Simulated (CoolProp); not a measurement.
A single-stage vapour-compression cycle with the fluid: evaporating at 287.15 K (dew point), condensing at 346.15 K (bubble point), superheat 10 K, subcooling 5 K, compressor efficiency 0.6, no pressure losses. The same conditions are run with several fluids, on thermodynamics alone (safety and materials aside).

Computed with CoolProp (reference Helmholtz-energy equation of state of each fluid (R1234ze(E): Thol 2016; R236FA: Pan 2012; neopentane: Lemmon 2006; R142b: Lemmon 2006; propylene: Lemmon 2013; R1234ze(Z): Akasaka 2019)).

| fluid | cooling COP | pressure ratio | discharge temperature (K) | refrigerating effect (kJ/kg) | volumetric capacity (kJ/m³) |
|---|---|---|---|---|---|
| R1234ze(E) | 2.04 | 4.89 | 369.2 | 106 | 1890 |
| R236FA | 2.07 | 5.71 | 360.0 | 90.7 | [?] |
| neopentane | [?] | 5.30 | [?] | 199 | [?] |
| R142b | 2.27 | [?] | 379.4 | 144 | 1490 |
| propylene | 1.92 | 3.76 | 384.9 | 217 | 3740 |
| R1234ze(Z) | 2.33 | 6.07 | 378.5 | 150 | 866 |

### Question
Some entries are withheld; supply them.

### Answer

- R236FA, volumetric capacity (kJ/m³): 1100
- neopentane, cooling COP: 2.17
- neopentane, discharge temperature (K): 355.3
- neopentane, volumetric capacity (kJ/m³): 721
- R142b, pressure ratio: 4.99
